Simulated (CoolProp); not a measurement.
A single-stage vapour-compression cycle with the fluid: evaporating at 195.15 K (dew point), condensing at 261.15 K (bubble point), superheat 0 K, subcooling 5 K, compressor efficiency 0.75, no pressure losses. The same conditions are run with several fluids, on thermodynamics alone (safety and materials aside).

Values from CoolProp's reference Helmholtz-energy equation of state of each fluid (fluoroethane (R161): Wu 2012; C2F6 (R116): Lemmon 2006; R13: Platzer 1990; CHF3 (R23): Penoncello 2003; ethane: Bücker 2006; R115: Lemmon 2016). The equations of Platzer and Polt are older, rougher fits.

```csv
fluid,cooling COP,pressure ratio,discharge temperature (K),refrigerating effect (kJ/kg),volumetric capacity (kJ/m³)
fluoroethane (R161),1.75,28.7,364.9,346,104
C2F6 (R116),1.31,13.0,273.0,53.2,483
R13,1.55,11.8,307.5,88.0,720
CHF3 (R23),1.57,14.0,347.8,153,886
ethane,1.60,10.2,328.5,308,1040
R115,1.63,25.0,280.8,82.5,94.0
```
